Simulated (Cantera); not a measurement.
## Reactions in the system C-H-N-Ti

Standard-state values (1 bar) from the NASA 1993 polynomials, evaluated with Cantera. Values are per mole of reaction as written; species without (g) are pure solids or liquids, kept so even where they would boil at 1 bar. TiN, TiC: taken at fixed stoichiometry.

TiC + N(g) + 8 CH3(g) = TiN + 3 C3H8(g)

| T (K) | ΔH° (kJ) | ΔS° (J/K) | ΔG° (kJ) | log10 K |
|---|---|---|---|---|
| 1273 | -2117.5 | -918.0 | -948.8 | 38.93 |
| 1423 | -2110.4 | -912.7 | -811.5 | 29.79 |
| 1573 | -2102.6 | -907.6 | -675.0 | 22.41 |
| 1723 | -2094.3 | -902.5 | -539.3 | 16.35 |
| 1873 | -2085.7 | -897.7 | -404.2 | 11.27 |
| 2023 | -2076.7 | -893.1 | -269.9 | 6.97 |
